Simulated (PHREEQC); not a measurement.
PHREEQC input (ion-association model, wateq4f.dat):

```
SOLUTION 1
  temp 25
  units mol/kgw
  pH 7 charge
  Cl 0.171
  N(-3) 0.16
  K 0.0143
END
```

Output (species under 1e-12 mol/kgw left out):

```
Initial solution 1.

-----------------------------Solution composition------------------------------

	Elements           Molality       Moles

	Cl                1.710e-01   1.710e-01
	K                 1.430e-02   1.430e-02
	N(-3)             1.600e-01   1.600e-01

----------------------------Description of solution----------------------------

                                       pH  =   7.691      Charge balance
                                       pe  =   4.000
                        Activity of water  =   0.994
                 Ionic strength (mol/kgw)  =   1.710e-01
                       Mass of water (kg)  =   1.000e+00
                 Total alkalinity (eq/kg)  =   3.300e-03
                       Temperature (°C)  =  25.00
                  Electrical balance (eq)  =  -8.803e-16
 Percent error, 100*(Cat-|An|)/(Cat+|An|)  =  -0.00
                               Iterations  =   6
                                  Total H  = 1.116491e+02
                                  Total O  = 5.550622e+01

----------------------------Distribution of species----------------------------

                                               Log       Log       Log    mole V
   Species          Molality    Activity  Molality  Activity     Gamma  cm³/mol

   OH-             6.784e-07   4.881e-07    -6.169    -6.311    -0.143     (0)
   H+              2.537e-08   2.039e-08    -7.596    -7.691    -0.095      0.00
   H2O             5.551e+01   9.941e-01     1.744    -0.003     0.000     18.07
Cl            1.710e-01
   Cl-             1.710e-01   1.238e-01    -0.767    -0.907    -0.140     (0)
K             1.430e-02
   K+              1.430e-02   1.035e-02    -1.845    -1.985    -0.140     (0)
N(-3)         1.600e-01
   NH4+            1.567e-01   1.180e-01    -0.805    -0.928    -0.123     (0)
   NH3             3.299e-03   3.299e-03    -2.482    -2.482     0.000     (0)

------------------------------Saturation indices-------------------------------

  Phase               SI** log IAP   log K(298 K,   1 atm)

  H2(g)           -23.38    -26.53   -3.15  H2
  H2O(g)           -1.51     -0.00    1.51  H2O
  NH3(g)           -4.25     -2.48    1.77  NH3
  O2(g)           -36.43    -39.32   -2.89  O2

**For a gas, SI = log10(fugacity). Fugacity = pressure * phi / 1 atm.
  For ideal gases, phi = 1.
```

Precipitation was switched off in this run. Species that the database lacks are ignored. Rows of some solids may be left out of the saturation table. The pe isn't typed and stays at its default of 4, so the indices of metals, sulfur and redox gases mean little.
